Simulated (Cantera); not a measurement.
Standard-state values (1 bar) from the NASA 1993 polynomials, evaluated with Cantera. Values are per mole of reaction as written; species without (g) are pure solids or liquids, kept so even where they would boil at 1 bar.

Question: Between 400 and 1150 K, where is each reaction favourable under standard conditions?
- 2 KOH(g) + H₂(g) → 2 H₂O(g) + 2 K
- 6 KOH(g) → 6 K + 2 O₃(g) + 3 H₂(g)
- H₂(g) + 2 O(g) + 2 K → 2 KOH

Answer: 
- 2 KOH(g) + H₂(g) → 2 H₂O(g) + 2 K: ΔG° is 19 kJ at 400 K and 81 kJ at 1150 K; it stays positive (K < 1). ΔH° is -13 kJ and ΔS° -81 J/K at 1150 K.
- 6 KOH(g) → 6 K + 2 O₃(g) + 3 H₂(g): ΔG° is 1740 kJ at 400 K and 1790 kJ at 1150 K; it stays positive (K < 1). ΔH° is 1742 kJ and ΔS° -42 J/K at 1150 K.
- H₂(g) + 2 O(g) + 2 K → 2 KOH: ΔG° is -1177 kJ at 400 K and -888 kJ at 1150 K; it stays negative (K > 1). ΔH° is -1300 kJ and ΔS° -358 J/K at 1150 K.
